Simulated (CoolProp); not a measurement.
A single-stage vapour-compression cycle with the fluid: evaporating at 253.15 K (dew point), condensing at 277.15 K (bubble point), superheat 0 K, subcooling 5 K, compressor efficiency 0.7, no pressure losses. The same conditions are run with several fluids, on thermodynamics alone (safety and materials aside).

Model: reference Helmholtz-energy equation of state of each fluid (R1336mzz(E): Akasaka 2023; R1233zd(E): Akasaka 2022; isopentane: Lemmon 2006; chloromethane (R40): Thol 2014; R134a: Tillner-Roth 1994; hydrogen chloride: Thol 2018), in CoolProp.

| fluid | cooling COP | pressure ratio | discharge temperature (K) | refrigerating effect (kJ/kg) | volumetric capacity (kJ/m³) |
|---|---|---|---|---|---|
| R1336mzz(E) | 6.93 | 3.09 | (withheld) | 144 | 321 |
| R1233zd(E) | 7.06 | 3.10 | 291.3 | 191 | (withheld) |
| isopentane | 7.05 | 3.05 | 285.7 | 337 | 157 |
| chloromethane (R40) | (withheld) | 2.48 | 325.7 | 394 | (withheld) |
| R134a | 6.94 | 2.54 | 291.2 | 188 | 1270 |
| hydrogen chloride | 6.40 | (withheld) | 316.8 | 317 | 9820 |

Q: Some entries are withheld; supply them.

A: 
- R1336mzz(E), discharge temperature (K): 281.5
- R1233zd(E), volumetric capacity (kJ/m³): 222
- chloromethane (R40), cooling COP: 6.89
- chloromethane (R40), volumetric capacity (kJ/m³): 1180
- hydrogen chloride, pressure ratio: 1.94
